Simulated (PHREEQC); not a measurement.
PHREEQC input (ion-association model, phreeqc.dat):

```
SOLUTION 1
  temp 25
  units mol/kgw
  pH 7 charge
  S(6) 0.14
  Zn 0.14
  Cl 0.00206
  Fe(3) 0.00052
  Na 0.0005
END
```

Output (species under 1e-12 mol/kgw left out):

```
Initial solution 1.

-----------------------------Solution composition------------------------------

	Elements           Molality       Moles

	Cl                2.060e-03   2.060e-03
	Fe(3)             5.200e-04   5.200e-04
	Na                5.000e-04   5.000e-04
	S(6)              1.400e-01   1.400e-01
	Zn                1.400e-01   1.400e-01

----------------------------Description of solution----------------------------

                                       pH  =   3.846      Charge balance
                                       pe  =   4.000
    Specific Conductance (µS/cm,  25°C)  = 9131
                        Density (g/cm³)  =   1.01959
                               Volume (L)  =   1.00307
                        Activity of water  =   0.997
                 Ionic strength (mol/kgw)  =   2.777e-01
                       Mass of water (kg)  =   1.000e+00
                 Total alkalinity (eq/kg)  =  -1.040e-03
                       Temperature (°C)  =  25.00
                  Electrical balance (eq)  =   4.713e-15
 Percent error, 100*(Cat-|An|)/(Cat+|An|)  =   0.00
                               Iterations  =  10
                                  Total H  = 1.110133e+02
                                  Total O  = 5.606664e+01

----------------------------Distribution of species----------------------------

                                               Log       Log       Log    mole V
   Species          Molality    Activity  Molality  Activity     Gamma  cm³/mol

   H+              1.818e-04   1.427e-04    -3.741    -3.846    -0.105      0.00
   OH-             1.039e-10   7.070e-11    -9.983   -10.151    -0.167     -3.34
   H2O             5.551e+01   9.967e-01     1.744    -0.001     0.000     18.07
Cl            2.060e-03
   Cl-             1.963e-03   1.357e-03    -2.707    -2.867    -0.160     18.53
   ZnCl+           9.655e-05   6.698e-05    -4.015    -4.174    -0.159    -14.62
   FeCl+2          1.362e-07   3.614e-08    -6.866    -7.442    -0.576     (0)
   ZnCl2           8.929e-08   9.519e-08    -7.049    -7.021     0.028    102.03
   ZnOHCl          5.399e-09   5.756e-09    -8.268    -8.240     0.028     (0)
   FeCl2+          3.052e-10   2.191e-10    -9.515    -9.659    -0.144     (0)
   ZnCl3-          2.089e-10   1.449e-10    -9.680    -9.839    -0.159     15.30
Fe(3)         5.200e-04
   FeSO4+          1.716e-04   1.232e-04    -3.765    -3.909    -0.144     (0)
   FeOH+2          1.499e-04   3.976e-05    -3.824    -4.401    -0.576     (0)
   Fe(OH)2+        1.266e-04   9.197e-05    -3.897    -4.036    -0.139     (0)
   Fe(SO4)2-       4.670e-05   3.434e-05    -4.331    -4.464    -0.134     (0)
   Fe+3            7.779e-06   8.817e-07    -5.109    -6.055    -0.946     (0)
   Fe2(OH)2+4      5.825e-06   4.255e-08    -5.235    -7.371    -2.136     (0)
   Fe3(OH)4+5      1.781e-06   8.176e-10    -5.749    -9.087    -3.338     (0)
   FeHSO4+2        1.610e-07   4.707e-08    -6.793    -7.327    -0.534     (0)
   FeCl+2          1.362e-07   3.614e-08    -6.866    -7.442    -0.576     (0)
   Fe(OH)3         7.763e-08   8.275e-08    -7.110    -7.082     0.028     (0)
   FeCl2+          3.052e-10   2.191e-10    -9.515    -9.659    -0.144     (0)
Na            5.000e-04
   Na+             4.697e-04   3.444e-04    -3.328    -3.463    -0.135     -0.84
   NaSO4-          3.029e-05   2.200e-05    -4.519    -4.658    -0.139     18.32
S(6)          1.400e-01
   ZnSO4           5.138e-02   5.477e-02    -1.289    -1.261     0.028     21.71
   SO4-2           4.927e-02   1.274e-02    -1.307    -1.895    -0.587     16.38
   Zn(SO4)2-2      1.940e-02   5.673e-03    -1.712    -2.246    -0.534     -9.21
   HSO4-           2.404e-04   1.768e-04    -3.619    -3.753    -0.134     40.72
   FeSO4+          1.716e-04   1.232e-04    -3.765    -3.909    -0.144     (0)
   Fe(SO4)2-       4.670e-05   3.434e-05    -4.331    -4.464    -0.134     (0)
   NaSO4-          3.029e-05   2.200e-05    -4.519    -4.658    -0.139     18.32
   FeHSO4+2        1.610e-07   4.707e-08    -6.793    -7.327    -0.534     (0)
Zn            1.400e-01
   Zn+2            6.912e-02   1.834e-02    -1.160    -1.737    -0.576    -24.39
   ZnSO4           5.138e-02   5.477e-02    -1.289    -1.261     0.028     21.71
   Zn(SO4)2-2      1.940e-02   5.673e-03    -1.712    -2.246    -0.534     -9.21
   ZnCl+           9.655e-05   6.698e-05    -4.015    -4.174    -0.159    -14.62
   ZnOH+           1.910e-07   1.404e-07    -6.719    -6.853    -0.134     (0)
   ZnCl2           8.929e-08   9.519e-08    -7.049    -7.021     0.028    102.03
   ZnOHCl          5.399e-09   5.756e-09    -8.268    -8.240     0.028     (0)
   ZnCl3-          2.089e-10   1.449e-10    -9.680    -9.839    -0.159     15.30
   Zn(OH)2         1.056e-11   1.126e-11   -10.976   -10.948     0.028     (0)

------------------------------Saturation indices-------------------------------

  Phase               SI** log IAP   log K(298 K,   1 atm)

  Fe(OH)3(a)        0.59      5.48    4.89  Fe(OH)3
  Goethite          6.48      5.48   -1.00  FeOOH
  H2(g)           -15.74    -18.84   -3.10  H2
  H2O(g)           -1.50     -0.00    1.50  H2O
  Halite           -7.90     -6.33    1.57  NaCl
  Hematite         14.97     10.96   -4.01  Fe2O3
  O2(g)           -51.81    -54.70   -2.89  O2
  Zn(OH)2(e)       -5.55      5.95   11.50  Zn(OH)2

**For a gas, SI = log10(fugacity). Fugacity = pressure * phi / 1 atm.
  For ideal gases, phi = 1.
```

No solid was allowed to form. Examples of supersaturated solids here: Fe(OH)3(a), Hematite (slow to form). Others may be too. Rows of some solids may be left out of the saturation table. The pe isn't typed and stays at its default of 4, so the indices of metals, sulfur and redox gases mean little. The printed conductance leaves out ions that have no diffusion coefficient in the database.
